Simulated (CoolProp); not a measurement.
A single-stage vapour-compression cycle with the fluid: evaporating at 311.15 K (dew point), condensing at 355.15 K (bubble point), superheat 2 K, subcooling 0 K, compressor efficiency 0.75, no pressure losses. The same conditions are run with several fluids, on thermodynamics alone (safety and materials aside).

Values from CoolProp's reference Helmholtz-energy equation of state of each fluid (CF3OCH3 (HFE-143m): Akasaka 2012; R227EA: Lemmon 2016; cyclopentane: Gedanitz 2015; n-heptane: Span 2003; R152A: Outcalt 1996; R114: Platzer 1990). The equations of Platzer and Polt are older, rougher fits.

```csv
fluid,cooling COP,pressure ratio,discharge temperature (K),refrigerating effect (kJ/kg),volumetric capacity (kJ/m³)
CF3OCH3 (HFE-143m),3.42,2.80,362.9,94.3,3700
R227EA,2.86,2.92,355.1,46.6,2450
cyclopentane,4.59,3.86,366.0,312,595
n-heptane,4.35,5.41,355.1,256,112
R152A,3.85,2.83,373.7,175,4630
R114,3.88,3.05,355.2,77.6,1790
```

The compression ends wet for: R227EA; n-heptane; R114.
